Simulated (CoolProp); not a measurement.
A single-stage vapour-compression cycle with the fluid: evaporating at 220.15 K (dew point), condensing at 277.15 K (bubble point), superheat 10 K, subcooling 0 K, compressor efficiency 0.6, no pressure losses. The same conditions are run with several fluids, on thermodynamics alone (safety and materials aside).

The numbers come from the reference Helmholtz-energy equation of state of each fluid (R152A: Outcalt 1996; isobutene: Lemmon 2005; R1234yf: Lemmon 2022; propylene: Lemmon 2013; R22: Kamei 1995; ethane: Bücker 2006) in CoolProp.

```csv
fluid,cooling COP,pressure ratio,discharge temperature (K),refrigerating effect (kJ/kg),volumetric capacity (kJ/m³)
R152A,1.85,13.2,374.6,270,218
isobutene,1.88,14.2,343.6,322,102
R1234yf,1.77,11.4,321.7,130,249
propylene,1.82,8.34,354.6,326,581
R22,1.82,10.3,387.0,183,466
ethane,1.54,5.31,349.6,280,2390
```
